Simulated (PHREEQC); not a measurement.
Consider water at 90 °C with 1.2 mmol/kgw BaCl2, 0.086 mmol/kgw NaHCO3 and 11 mmol/kgw MgSO4. Closed to the air; pH follows from the charge balance.

All values are PHREEQC results (ion-association model, phreeqc.dat), not measurements.

Precipitation was switched off in this run.

### Question
Order these C species by the share of C that they hold, largest first: MgHCO3+, CO2, HCO3-, MgCO3, BaHCO3+.

### Answer
HCO3- (75 %), CO2 (18 %), MgHCO3+ (4.4 %), BaHCO3+ (2.1 %), MgCO3 (0.27 %)

The pH is 6.92 and the ionic strength 0.0219 mol/kgw. The solution is supersaturated, for example in Barite, so a real one may precipitate; this is no full list. At this temperature some constants are extrapolated from 25 °C, and those without enthalpy data are left unchanged.
